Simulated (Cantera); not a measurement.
Adiabatic ignition

An adiabatic, constant-pressure homogeneous reactor starts with 2.64 % C2H4, 11.3 % O2, 86.0 % N2, at 1198 K and 1000000 Pa.

Detailed kinetics in Cantera: GRI-Mech 3.0 (53 species, 325 reactions). GRI-Mech 3.0 was tuned for natural gas; its chemistry of ethylene as a main component is partial and can be far from experiment.

```csv
t (s),T (K),x C2H4,x O2,x CH2,x CH2CO,x H2
2.00e-6,1198,0.0264,0.113,<1e-12,<1e-12,1.04e-9
5.52e-6,1198,0.0264,0.113,<1e-12,2.46e-12,2.87e-9
1.53e-5,1198,0.0264,0.113,<1e-12,8.50e-12,7.93e-9
4.21e-5,1198,0.0264,0.113,<1e-12,3.18e-11,2.19e-8
0.000116,1198,0.0264,0.113,<1e-12,1.54e-10,6.05e-8
0.000321,1198,0.0264,0.113,<1e-12,1.25e-9,1.67e-7
0.000887,1198,0.0264,0.113,<1e-12,6.13e-8,4.75e-7
0.00245,2130,<1e-12,0.0339,<1e-12,<1e-12,6.55e-5
0.00676,2130,<1e-12,0.0339,<1e-12,<1e-12,6.54e-5
0.0187,2129,<1e-12,0.0337,<1e-12,<1e-12,6.53e-5
0.0516,2128,<1e-12,0.0334,<1e-12,<1e-12,6.50e-5
0.142,2125,<1e-12,0.0328,<1e-12,<1e-12,6.44e-5
0.393,2121,<1e-12,0.0320,<1e-12,<1e-12,6.36e-5
1.09,2120,<1e-12,0.0318,<1e-12,<1e-12,6.34e-5
3.00,2120,<1e-12,0.0318,<1e-12,<1e-12,6.34e-5
```
x: mole fraction; the columns are a selection and need not sum to one.

```
Item                                                              Result
---------------------------------  -------------------------------------
time of steepest temperature rise                                1.41 ms
temperature at 3.00 s                                             2120 K
equilibrium temperature                                           2120 K
x(C2H4) at 3.00 s                  <1e-12 (gas-phase equilibrium <1e-12)
x(O2) at 3.00 s                    0.0318 (gas-phase equilibrium 0.0318)
x(CH2) at 3.00 s                   <1e-12 (gas-phase equilibrium <1e-12)
```
